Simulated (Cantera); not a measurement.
A closed system holds: 1 mol TiN, 0.37 mol N2, equilibrated at 13.3 mbar.

Equilibrium computed with Cantera from the NASA thermochemical tables; the gas is ideal and each condensed phase is pure. Candidate condensed phases: Ti, TiN; 3 gas species. Equilibrium is a limit: real reactors are often held back by kinetics, nucleation or transport.

### Question
At 2773 K, list the 3 most abundant gas species with their mole fractions, and the condensed phases.

### Answer
Ti 0.535, N2 0.465, N 1.69e-5. Condensed: gas only.
